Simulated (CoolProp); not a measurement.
The fluid at 370.38 K and 0.00525 MPa expands adiabatically to 0.000907 MPa with isentropic efficiency 1. The same conditions are run with several fluids, on thermodynamics alone (safety and materials aside).

Values from CoolProp's reference Helmholtz-energy equation of state of each fluid (octamethylcyclotetrasiloxane (D4): Thol 2015; trans-2-butene: Lemmon 2005; CF3OCH3 (HFE-143m): Akasaka 2012; acetone: Lemmon 2006; R115: Lemmon 2016).

Q: Rank octamethylcyclotetrasiloxane (D4), trans-2-butene, CF3OCH3 (HFE-143m), acetone, R115 by work (kJ/kg), highest first.

A: trans-2-butene (89.6), acetone (85.3), CF3OCH3 (HFE-143m) (50.3), R115 (33.0), octamethylcyclotetrasiloxane (D4) (17.9)

```json
[
 {"fluid": "octamethylcyclotetrasiloxane (D4)", "final temperature (K)": "358.0", "final density (kg/m³)": "0.0905"},
 {"fluid": "trans-2-butene", "final temperature (K)": "318.6", "final density (kg/m³)": "0.0192"},
 {"fluid": "CF3OCH3 (HFE-143m)", "final temperature (K)": "319.9", "final density (kg/m³)": "0.0341"},
 {"fluid": "acetone", "final temperature (K)": "309.6", "final density (kg/m³)": "0.0205"},
 {"fluid": "R115", "final temperature (K)": "328.0", "final density (kg/m³)": "0.0514"}
]
```
